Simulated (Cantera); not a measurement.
**Reactions in the system Ba-F-H-N**

Standard-state values (1 bar) from the NASA 1993 polynomials, evaluated with Cantera. Values are per mole of reaction as written; species without (g) are pure solids or liquids, kept so even where they would boil at 1 bar.

2 NH₃(g) + 3 BaF₂ ⇌ 2 NF₃(g) + 3 Ba + 6 H(g)

```
T (K)  ΔH° (kJ)  ΔS° (J/K)  ΔG° (kJ)  log10 K
-----  --------  ---------  --------  -------
2250     4671.4      695.8    3105.8   -72.10
2275     4670.6      695.5    3088.4   -70.91
2300     4669.9      695.1    3071.0   -69.74
2325     4669.1      694.8    3053.7   -68.60
2350     4668.3      694.5    3036.3   -67.49
```
